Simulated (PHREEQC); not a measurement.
Part of a PHREEQC output (ion-association model, wateq4f.dat) (species under 1e-09 mol/kgw left out):

```
Initial solution 1.

-----------------------------Solution composition------------------------------

	Elements           Molality       Moles

	Cl                7.000e-04   7.000e-04
	Mg                2.800e-01   2.800e-01
	Na                7.000e-04   7.000e-04
	S(6)              2.891e-01   2.891e-01
	Zn                9.100e-03   9.100e-03

----------------------------Description of solution----------------------------

                                       pH  =   6.359      Charge balance
                                       pe  =   4.000
                        Activity of water  =   0.993
                 Ionic strength (mol/kgw)  =   4.867e-01
                       Mass of water (kg)  =   1.000e+00
                 Total alkalinity (eq/kg)  =  -7.042e-17
                       Temperature (°C)  =  20.00
                  Electrical balance (eq)  =  -1.150e-15
 Percent error, 100*(Cat-|An|)/(Cat+|An|)  =  -0.00
                               Iterations  =  19
                                  Total H  = 1.110124e+02
                                  Total O  = 5.666262e+01

----------------------------Distribution of species----------------------------

                                               Log       Log       Log    mole V
   Species          Molality    Activity  Molality  Activity     Gamma  cm³/mol

   H+              5.708e-07   4.376e-07    -6.244    -6.359    -0.115      0.00
   OH-             2.419e-08   1.541e-08    -7.616    -7.812    -0.196     (0)
   H2O             5.551e+01   9.930e-01     1.744    -0.003     0.000     18.05
Cl            7.000e-04
   Cl-             6.989e-04   4.526e-04    -3.156    -3.344    -0.189     (0)
   ZnCl+           1.041e-06   6.807e-07    -5.983    -6.167    -0.184     (0)
   ZnOHCl          2.126e-08   2.378e-08    -7.672    -7.624     0.049     (0)
Mg            2.800e-01
   MgSO4           1.612e-01   1.803e-01    -0.793    -0.744     0.049     (0)
   Mg+2            1.188e-01   3.523e-02    -0.925    -1.453    -0.528     (0)
   MgOH+           2.542e-07   1.834e-07    -6.595    -6.737    -0.142     (0)
Na            7.000e-04
   Na+             6.230e-04   4.433e-04    -3.206    -3.353    -0.148     (0)
   NaSO4-          7.704e-05   5.355e-05    -4.113    -4.271    -0.158     (0)
S(6)          2.891e-01
   MgSO4           1.612e-01   1.803e-01    -0.793    -0.744     0.049     (0)
   SO4-2           1.186e-01   2.490e-02    -0.926    -1.604    -0.678     (0)
   ZnSO4           3.508e-03   3.924e-03    -2.455    -2.406     0.049     (0)
   Zn(SO4)2-2      2.837e-03   8.258e-04    -2.547    -3.083    -0.536     (0)
   NaSO4-          7.704e-05   5.355e-05    -4.113    -4.271    -0.158     (0)
   HSO4-           1.421e-06   9.518e-07    -5.848    -6.021    -0.174     (0)
Zn            9.100e-03
   ZnSO4           3.508e-03   3.924e-03    -2.455    -2.406     0.049     (0)
   Zn(SO4)2-2      2.837e-03   8.258e-04    -2.547    -3.083    -0.536     (0)
   Zn+2            2.752e-03   6.992e-04    -2.560    -3.155    -0.595     (0)
   ZnOH+           1.611e-06   1.183e-06    -5.793    -5.927    -0.134     (0)
   ZnCl+           1.041e-06   6.807e-07    -5.983    -6.167    -0.184     (0)
   Zn(OH)2         4.053e-08   4.533e-08    -7.392    -7.344     0.049     (0)
   ZnOHCl          2.126e-08   2.378e-08    -7.672    -7.624     0.049     (0)

------------------------------Saturation indices-------------------------------

  Phase               SI** log IAP   log K(293 K,   1 atm)

  Bianchite        -3.01     -4.78   -1.76  ZnSO4:6H2O
  Brucite          -5.92     11.26   17.18  Mg(OH)2
  Epsomite         -0.90     -3.08   -2.18  MgSO4:7H2O
  Goslarite        -2.78     -4.78   -2.00  ZnSO4:7H2O
  H2(g)           -20.72    -23.85   -3.13  H2
  H2O(g)           -1.64     -0.00    1.64  H2O
  Halite           -8.27     -6.70    1.57  NaCl
  Mirabilite       -6.99     -8.34   -1.35  Na2SO4:10H2O
  O2(g)           -43.48    -46.34   -2.85  O2
  Thenardite       -8.14     -8.31   -0.17  Na2SO4
  Zincite(c)       -1.85      9.56   11.41  ZnO
  Zincosite        -8.01     -4.76    3.25  ZnSO4
  Zn(OH)2-a        -2.89      9.56   12.45  Zn(OH)2
  Zn(OH)2-b        -2.19      9.56   11.75  Zn(OH)2
  Zn(OH)2-c        -2.64      9.56   12.20  Zn(OH)2
  Zn(OH)2-e        -1.94      9.56   11.50  Zn(OH)2
  Zn(OH)2-g        -2.15      9.56   11.71  Zn(OH)2
  Zn2(OH)2SO4      -2.70      4.80    7.50  Zn2(OH)2SO4
  Zn2(OH)3Cl       -5.79      9.41   15.20  Zn2(OH)3Cl
  Zn3O(SO4)2      -19.75      0.04   19.80  ZnO:2ZnSO4
  Zn4(OH)6SO4      -4.49     23.91   28.40  Zn4(OH)6SO4
  Zn5(OH)8Cl2     -10.12     28.38   38.50  Zn5(OH)8Cl2
  ZnCl2           -17.09     -9.84    7.25  ZnCl2
  ZnMetal         -37.37    -11.16   26.22  Zn
  ZnO(a)           -1.75      9.56   11.31  ZnO
  ZnSO4:H2O        -4.33     -4.76   -0.44  ZnSO4:H2O

**For a gas, SI = log10(fugacity). Fugacity = pressure * phi / 1 atm.
  For ideal gases, phi = 1.
```

Task: What share of the Mg does its main species hold, and what mean charge does dissolved Mg carry?

Result: MgSO4 holds 58 % of the Mg; over all its species the charge per Mg is 0.85.

This is a speciation only: nothing precipitates in the calculation. Rows of some solids may be left out of the saturation table. The pe isn't typed and stays at its default of 4, so the indices of metals, sulfur and redox gases mean little.
